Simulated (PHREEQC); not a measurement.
Predominance of Ca at 10 °C: total Ca 2e-05 mol/kgw, in an inert sodium salt; pH is set by adding NaOH or an inert acid, and the ionic strength runs from 0.010 to 0.51 mol/kgw over the map. No CO2 enters from the air. The second axis is log10 of total P in mol/kgw; Ca is present as Ca, under 0.21 atm of O2. Only these solids could form: Portlandite, Hydroxyapatite.  Each point names the form that holds most of the Ca.

The numbers come from PHREEQC with the ion-association model, wateq4f.dat.

```
log total P | pH from 4 to 13 in steps of 0.75
  -1.2 | a  a  a  a  c  c  b  b  b  d  d  d  b
 -1.62 | a  a  a  a  a  c  b  b  b  b  b  b  b
 -2.03 | a  a  a  a  a  a  b  b  b  b  b  b  b
 -2.45 | a  a  a  a  a  a  b  b  b  b  b  b  b
 -2.87 | a  a  a  a  a  a  b  b  b  b  b  b  b
 -3.28 | a  a  a  a  a  a  a  b  b  b  b  b  b
  -3.7 | a  a  a  a  a  a  a  b  b  b  b  b  b
 -4.12 | a  a  a  a  a  a  a  b  b  b  b  b  b
 -4.53 | a  a  a  a  a  a  a  a  b  b  b  b  b
 -4.95 | a  a  a  a  a  a  a  a  a  b  b  b  b
 -5.37 | a  a  a  a  a  a  a  a  a  a  a  a  b
 -5.78 | a  a  a  a  a  a  a  a  a  a  a  a  a
  -6.2 | a  a  a  a  a  a  a  a  a  a  a  a  a
```

Key: a = Ca+2, b = Hydroxyapatite (solid), c = CaHPO4 (aq), d = CaPO4-.

Phases and species missing from the database can't appear, and slow reactions may keep a real system off this map. H3PO4, which wateq4f.dat lacks, is added to it with the constant of phreeqc.dat. Constants without temperature data keep their 25 °C values here.
